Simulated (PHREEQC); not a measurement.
Part of a PHREEQC output (ion-association model, wateq4f.dat) (species under 1e-09 mol/kgw left out):

```
Initial solution 1.

-----------------------------Solution composition------------------------------

	Elements           Molality       Moles

	C(4)              1.500e-05   1.500e-05  Equilibrium with CO2(g)
	Cl                2.600e-02   2.600e-02
	Cu(2)             1.300e-02   1.300e-02
	F                 7.000e-05   7.000e-05
	Mn(2)             9.900e-04   9.900e-04
	Na                7.000e-05   7.000e-05
	S(6)              9.900e-04   9.900e-04

----------------------------Description of solution----------------------------

                                       pH  =   4.713      Charge balance
                                       pe  =   4.000
                        Activity of water  =   0.999
                 Ionic strength (mol/kgw)  =   4.048e-02
                       Mass of water (kg)  =   1.000e+00
                 Total alkalinity (eq/kg)  =   1.560e-14
                       Total CO2 (mol/kg)  =   1.500e-05
                       Temperature (°C)  =  25.00
                  Electrical balance (eq)  =   2.829e-14
 Percent error, 100*(Cat-|An|)/(Cat+|An|)  =   0.00
                               Iterations  =   9
                                  Total H  = 1.110125e+02
                                  Total O  = 5.551023e+01

----------------------------Distribution of species----------------------------

                                               Log       Log       Log    mole V
   Species          Molality    Activity  Molality  Activity     Gamma  cm³/mol

   H+              2.248e-05   1.938e-05    -4.648    -4.713    -0.064      0.00
   H2O             5.551e+01   9.993e-01     1.744    -0.000     0.000     18.07
C(4)          1.500e-05
   CO2             1.343e-05   1.355e-05    -4.872    -4.868     0.004     (0)
   CuHCO3+         1.157e-06   9.640e-07    -5.937    -6.016    -0.079     (0)
   HCO3-           3.699e-07   3.108e-07    -6.432    -6.508    -0.076     (0)
   CuCO3           2.476e-08   2.499e-08    -7.606    -7.602     0.004     (0)
   MnHCO3+         1.543e-08   1.292e-08    -7.812    -7.889    -0.077     (0)
Cl            2.600e-02
   Cl-             2.552e-02   2.109e-02    -1.593    -1.676    -0.083     (0)
   CuCl+           4.235e-04   3.513e-04    -3.373    -3.454    -0.081     (0)
   MnCl+           4.786e-05   4.007e-05    -4.320    -4.397    -0.077     (0)
   CuCl2           3.943e-06   3.980e-06    -5.404    -5.400     0.004     (0)
   MnCl2           3.655e-07   3.690e-07    -6.437    -6.433     0.004     (0)
   MnCl3-          2.560e-09   2.144e-09    -8.592    -8.669    -0.077     (0)
Cu(2)         1.300e-02
   Cu+2            1.218e-02   6.188e-03    -1.915    -2.208    -0.294     (0)
   CuCl+           4.235e-04   3.513e-04    -3.373    -3.454    -0.081     (0)
   CuSO4           3.668e-04   3.702e-04    -3.436    -3.432     0.004     (0)
   Cu2(OH)2+2      9.241e-06   4.454e-06    -5.034    -5.351    -0.317     (0)
   CuF+            6.858e-06   5.714e-06    -5.164    -5.243    -0.079     (0)
   CuCl2           3.943e-06   3.980e-06    -5.404    -5.400     0.004     (0)
   CuOH+           3.846e-06   3.191e-06    -5.415    -5.496    -0.081     (0)
   CuHCO3+         1.157e-06   9.640e-07    -5.937    -6.016    -0.079     (0)
   Cu(OH)2         3.405e-07   3.437e-07    -6.468    -6.464     0.004     (0)
   CuCO3           2.476e-08   2.499e-08    -7.606    -7.602     0.004     (0)
F             7.000e-05
   F-              6.148e-05   5.075e-05    -4.211    -4.295    -0.083     (0)
   CuF+            6.858e-06   5.714e-06    -5.164    -5.243    -0.079     (0)
   HF              1.461e-06   1.475e-06    -5.835    -5.831     0.004     (0)
   MnF+            1.955e-07   1.637e-07    -6.709    -6.786    -0.077     (0)
   NaF             1.689e-09   1.705e-09    -8.772    -8.768     0.004     (0)
Mn(2)         9.900e-04
   Mn+2            9.175e-04   4.663e-04    -3.037    -3.331    -0.294     (0)
   MnCl+           4.786e-05   4.007e-05    -4.320    -4.397    -0.077     (0)
   MnSO4           2.407e-05   2.430e-05    -4.618    -4.614     0.004     (0)
   MnCl2           3.655e-07   3.690e-07    -6.437    -6.433     0.004     (0)
   MnF+            1.955e-07   1.637e-07    -6.709    -6.786    -0.077     (0)
   MnHCO3+         1.543e-08   1.292e-08    -7.812    -7.889    -0.077     (0)
   MnCl3-          2.560e-09   2.144e-09    -8.592    -8.669    -0.077     (0)
Na            7.000e-05
   Na+             6.990e-05   5.839e-05    -4.156    -4.234    -0.078     (0)
   NaSO4-          1.021e-07   8.574e-08    -6.991    -7.067    -0.076     (0)
   NaF             1.689e-09   1.705e-09    -8.772    -8.768     0.004     (0)
S(6)          9.900e-04
   SO4-2           5.984e-04   2.930e-04    -3.223    -3.533    -0.310     (0)
   CuSO4           3.668e-04   3.702e-04    -3.436    -3.432     0.004     (0)
   MnSO4           2.407e-05   2.430e-05    -4.618    -4.614     0.004     (0)
   HSO4-           6.624e-07   5.521e-07    -6.179    -6.258    -0.079     (0)
   NaSO4-          1.021e-07   8.574e-08    -6.991    -7.067    -0.076     (0)

------------------------------Saturation indices-------------------------------

  Phase               SI** log IAP   log K(298 K,   1 atm)

  Antlerite         0.40      8.69    8.29  Cu3(OH)4SO4
  Atacamite         0.70      8.04    7.34  Cu2(OH)3Cl
  Azurite          -4.54     -0.79    3.75  Cu3(OH)2(CO3)2
  Birnessite      -20.08     23.52   43.60  MnO2
  Brochantite       0.57     15.91   15.34  Cu4(OH)6SO4
  Chalcanthite     -3.10     -5.74   -2.64  CuSO4:5H2O
  CO2(g)           -3.40     -4.87   -1.47  CO2
  Cu(OH)2          -1.42      7.22    8.64  Cu(OH)2
  CuCO3            -4.70    -14.33   -9.63  CuCO3
  CuF2            -10.18    -10.80   -0.62  CuF2
  CuF2:2H2O        -6.25    -10.80   -4.55  CuF2:2H2O
  CuOCuSO4        -10.06      1.47   11.53  CuO:CuSO4
  CuSO4            -8.75     -5.74    3.01  CuSO4
  H2(g)           -17.43    -20.58   -3.15  H2
  H2O(g)           -1.51     -0.00    1.51  H2O
  Halite           -7.49     -5.91    1.58  NaCl
  Hausmannite     -25.32     35.71   61.03  Mn3O4
  Langite          -0.88     15.91   16.79  Cu4(OH)6SO4:H2O
  Malachite        -1.94      3.21    5.15  Cu2(OH)2CO3
  Manganite       -10.53     14.81   25.34  MnOOH
  Melanothallite   -9.29     -5.56    3.73  CuCl2
  Mirabilite      -10.89    -12.00   -1.11  Na2SO4:10H2O
  MnCl2:4H2O       -9.39     -6.68    2.71  MnCl2:4H2O
  MnSO4            -9.53     -6.86    2.67  MnSO4
  Nahcolite       -10.19    -10.74   -0.55  NaHCO3
  Natron          -19.28    -20.59   -1.31  Na2CO3:10H2O
  Nsutite         -19.05     23.52   42.56  MnO2
  O2(g)           -48.34    -51.23   -2.89  O2
  Pyrochroite      -9.11      6.09   15.20  Mn(OH)2
  Pyrolusite      -17.86     23.52   41.38  MnO2
  Rhodochrosite    -4.33    -15.46  -11.13  MnCO3
  Rhodochrosite(d)  -5.07    -15.46  -10.39  MnCO3
  Tenorite         -0.40      7.22    7.62  CuO
  Thenardite      -11.82    -12.00   -0.18  Na2SO4
  Thermonatrite   -20.72    -20.59    0.12  Na2CO3:H2O
  Trona           -30.54    -31.33   -0.80  NaHCO3:Na2CO3:2H2O

**For a gas, SI = log10(fugacity). Fugacity = pressure * phi / 1 atm.
  For ideal gases, phi = 1.
```

Q: What share of the Cl does its main species hold, and what mean charge does dissolved Cl carry?

A: Cl- holds 98 % of the Cl; over all its species the charge per Cl is -0.96.

Precipitation was switched off in this run. The solution is supersaturated, for example in Atacamite, Brochantite, so a real one may precipitate; this is no full list. Complexes and solids missing from the database can't appear. Rows of some solids may be left out of the saturation table. The pe isn't typed and stays at its default of 4, so the indices of metals, sulfur and redox gases mean little.
